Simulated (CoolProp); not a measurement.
A single-stage vapour-compression cycle with the fluid: evaporating at 193.15 K (dew point), condensing at 260.15 K (bubble point), superheat 10 K, subcooling 5 K, compressor efficiency 0.6, no pressure losses. The same conditions are run with several fluids, on thermodynamics alone (safety and materials aside).

Model: reference Helmholtz-energy equation of state of each fluid (R125: Lemmon 2005; carbonyl sulfide: Lemmon 2006; R115: Lemmon 2016; propylene: Lemmon 2013; CHF3 (R23): Penoncello 2003; R22: Kamei 1995), in CoolProp.

| fluid | cooling COP | pressure ratio | discharge temperature (K) | refrigerating effect (kJ/kg) | volumetric capacity (kJ/m³) |
|---|---|---|---|---|---|
| R125 | 1.29 | 28.1 | 331.2 | 117 | 130 |
| carbonyl sulfide | 1.29 | 21.7 | 486.0 | 260 | 186 |
| R115 | 1.28 | 27.7 | 311.3 | 88.1 | 83.8 |
| propylene | 1.35 | 22.2 | 378.3 | 348 | 153 |
| CHF3 (R23) | 1.20 | 15.2 | 394.4 | 161 | 788 |
| R22 | 1.32 | 30.7 | 427.2 | 195 | 104 |
